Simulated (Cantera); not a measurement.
What does this Cantera script print?

```python
import numpy as np
import cantera as ct

gas_names = """
    Fe FeO N NO NO2 NO3 N2 N2O O O2 O3 S SN SO SO2 SO3 S2 S2O S8
""".split()
cond_names = """
    Fe(a) Fe(c) Fe(d) Fe(L) FeO(s) FeO(L) FeS(a) FeS(b) FeS(c) FeS(L) FeSO4(s) FeS2(s) Fe2O3(s)
    Fe2S3O12(s) Fe3O4(s) S(cr1) S(cr2) S(L)
""".split()


# ... load() reads the species with a 1 bar reference pressure and builds the phases ...
atoms = {
    'FeS2': {'Fe': 1, 'S': 2},
    'O2': {'O': 2},
    'N2': {'N': 2},
}
top_T = {'FeSO4(s)': 950, 'FeS2(s)': 1010, 'Fe2O3(s)': 1830, 'Fe2S3O12(s)': 1100, 'Fe3O4(s)': 1870}  # K; cautious upper limits of use, not melting points


# ... equilibrate(T, P, feed) seeds the gas with the atoms and calls Mixture.equilibrate('TP', solver="vcs", rtol=1e-11, max_steps=5000) ...
results = []
P = 100000  # Pa
for T in [648, 748, 848, 948, 1048, 1148, 1248, 1348, 1448, 1548, 1648]:
    for m in [0.68, 0.94, 1.2, 1.5, 1.7, 2, 2.2, 2.5, 2.8, 3, 3.3, 3.5, 3.8]:
        feed = {'FeS2': 1, 'O2': 0.14, 'N2': m}  # mol
        mix = equilibrate(T, P, feed)
        results.append((T, P, feed, dict(zip(mix.species_names, mix.species_moles))))

for T, P, feed, n in results:
    print(f"{T:7g} {feed['N2']:10.4g}  " + (" + ".join(c for c in cond_names if n.get(c, 0) > 1e-12) or "gas only"))
```

Result:

```
    648       0.68  FeS2(s) + Fe2O3(s)
    648       0.94  FeS2(s) + Fe2O3(s)
    648        1.2  FeS2(s) + Fe2O3(s)
    648        1.5  FeS2(s) + Fe2O3(s)
    648        1.7  FeS2(s) + Fe2O3(s)
    648          2  FeS2(s) + Fe2O3(s)
    648        2.2  FeS2(s) + Fe2O3(s)
    648        2.5  FeS2(s) + Fe2O3(s)
    648        2.8  FeS2(s) + Fe2O3(s)
    648          3  FeS2(s) + Fe2O3(s)
    648        3.3  FeS2(s) + Fe2O3(s)
    648        3.5  FeS2(s) + Fe2O3(s)
    648        3.8  FeS2(s) + Fe2O3(s)
    748       0.68  FeS2(s) + Fe3O4(s)
    748       0.94  FeS2(s) + Fe3O4(s)
    748        1.2  FeS2(s) + Fe3O4(s)
    748        1.5  FeS2(s) + Fe3O4(s)
    748        1.7  FeS2(s) + Fe3O4(s)
    748          2  FeS2(s) + Fe3O4(s)
    748        2.2  FeS2(s) + Fe3O4(s)
    748        2.5  FeS2(s) + Fe3O4(s)
    748        2.8  FeS2(s) + Fe3O4(s)
    748          3  FeS2(s) + Fe3O4(s)
    748        3.3  FeS2(s) + Fe3O4(s)
    748        3.5  FeS2(s) + Fe3O4(s)
    748        3.8  FeS2(s) + Fe3O4(s)
    848       0.68  FeS2(s) + Fe3O4(s)
    848       0.94  FeS2(s) + Fe3O4(s)
    848        1.2  FeS2(s) + Fe3O4(s)
    848        1.5  FeS2(s) + Fe3O4(s)
    848        1.7  FeS(c) + FeS2(s) + Fe3O4(s)
    848          2  FeS(c) + FeS2(s) + Fe3O4(s)
    848        2.2  FeS(c) + FeS2(s) + Fe3O4(s)
    848        2.5  FeS(c) + FeS2(s)
    848        2.8  FeS(c) + FeS2(s)
    848          3  FeS(c) + FeS2(s)
    848        3.3  FeS(c) + FeS2(s)
    848        3.5  FeS(c) + FeS2(s)
    848        3.8  FeS(c) + FeS2(s)
    948       0.68  FeS(c) + FeS2(s)
    948       0.94  FeS(c) + FeS2(s)
    948        1.2  FeS(c) + FeS2(s)
    948        1.5  FeS(c) + FeS2(s)
    948        1.7  FeS(c) + FeS2(s)
    948          2  FeS(c) + FeS2(s)
    948        2.2  FeS(c) + FeS2(s)
    948        2.5  FeS(c) + FeS2(s)
    948        2.8  FeS(c) + FeS2(s)
    948          3  FeS(c) + FeS2(s)
    948        3.3  FeS(c) + FeS2(s)
    948        3.5  FeS(c) + FeS2(s)
    948        3.8  FeS(c) + FeS2(s)
   1048       0.68  FeS(c)
   1048       0.94  FeS(c)
   1048        1.2  FeS(c)
   1048        1.5  FeS(c)
   1048        1.7  FeS(c)
   1048          2  FeS(c)
   1048        2.2  FeS(c)
   1048        2.5  FeS(c)
   1048        2.8  FeS(c)
   1048          3  FeS(c)
   1048        3.3  FeS(c)
   1048        3.5  FeS(c)
   1048        3.8  FeS(c)
   1148       0.68  FeS(c)
   1148       0.94  FeS(c)
   1148        1.2  FeS(c)
   1148        1.5  FeS(c)
   1148        1.7  FeS(c)
   1148          2  FeS(c)
   1148        2.2  FeS(c)
   1148        2.5  FeS(c)
   1148        2.8  FeS(c)
   1148          3  FeS(c)
   1148        3.3  FeS(c)
   1148        3.5  FeS(c)
   1148        3.8  FeS(c)
   1248       0.68  FeS(c)
   1248       0.94  FeS(c)
   1248        1.2  FeS(c)
   1248        1.5  FeS(c)
   1248        1.7  FeS(c)
   1248          2  FeS(c)
   1248        2.2  FeS(c)
   1248        2.5  FeS(c)
   1248        2.8  FeS(c)
   1248          3  FeS(c)
   1248        3.3  FeS(c)
   1248        3.5  FeS(c)
   1248        3.8  FeS(c)
   1348       0.68  FeS(c)
   1348       0.94  FeS(c)
   1348        1.2  FeS(c)
   1348        1.5  FeS(c)
   1348        1.7  FeS(c)
   1348          2  FeS(c)
   1348        2.2  FeS(c)
   1348        2.5  FeS(c)
   1348        2.8  FeS(c)
   1348          3  FeS(c)
   1348        3.3  FeS(c)
   1348        3.5  FeS(c)
   1348        3.8  FeS(c)
   1448       0.68  FeS(c)
   1448       0.94  FeS(c)
   1448        1.2  FeS(c)
   1448        1.5  FeS(c)
   1448        1.7  FeS(c)
   1448          2  FeS(c)
   1448        2.2  FeS(c)
   1448        2.5  FeS(c)
   1448        2.8  FeS(c)
   1448          3  FeS(c)
   1448        3.3  FeS(c)
   1448        3.5  FeS(c)
   1448        3.8  FeS(c)
   1548       0.68  FeS(L)
   1548       0.94  FeS(L)
   1548        1.2  FeS(L)
   1548        1.5  FeS(L)
   1548        1.7  FeS(L)
   1548          2  FeS(L)
   1548        2.2  FeS(L)
   1548        2.5  FeS(L)
   1548        2.8  FeS(L)
   1548          3  FeS(L)
   1548        3.3  FeS(L)
   1548        3.5  FeS(L)
   1548        3.8  FeS(L)
   1648       0.68  FeS(L)
   1648       0.94  FeS(L)
   1648        1.2  FeS(L)
   1648        1.5  FeS(L)
   1648        1.7  FeS(L)
   1648          2  FeS(L)
   1648        2.2  FeS(L)
   1648        2.5  FeS(L)
   1648        2.8  FeS(L)
   1648          3  FeS(L)
   1648        3.3  FeS(L)
   1648        3.5  FeS(L)
   1648        3.8  FeS(L)
```

Method: chemical equilibrium by Gibbs-energy minimisation in Cantera with the NASA 1993 tables (ideal gas, pure condensed phases). FeS: taken at fixed stoichiometry.
